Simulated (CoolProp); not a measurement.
The fluid at 298.15 K and 0.145 MPa (liquid) is heated at constant pressure to 380.7 K. The same conditions are run with several fluids, on thermodynamics alone (safety and materials aside).

Values from CoolProp's reference Helmholtz-energy equation of state of each fluid (acetone: Lemmon 2006; dimethyl carbonate: Zhou 2011; R141b: Lemmon 2006; n-perfluorohexane: Gao 2022; tetradecamethylhexasiloxane (MD4M): Thol 2019).

### Question
Rank acetone, dimethyl carbonate, R141b, n-perfluorohexane, tetradecamethylhexasiloxane (MD4M) by heat (kJ/kg), highest first.

### Answer
acetone (647), dimethyl carbonate (522), R141b (294), n-perfluorohexane (164), tetradecamethylhexasiloxane (MD4M) (149)

| fluid | final phase | final density (kg/m³) |
|---|---|---|
| acetone | gas | 2.76 |
| dimethyl carbonate | gas | 4.28 |
| R141b | gas | 5.49 |
| n-perfluorohexane | gas | 16.4 |
| tetradecamethylhexasiloxane (MD4M) | liquid | 807 |
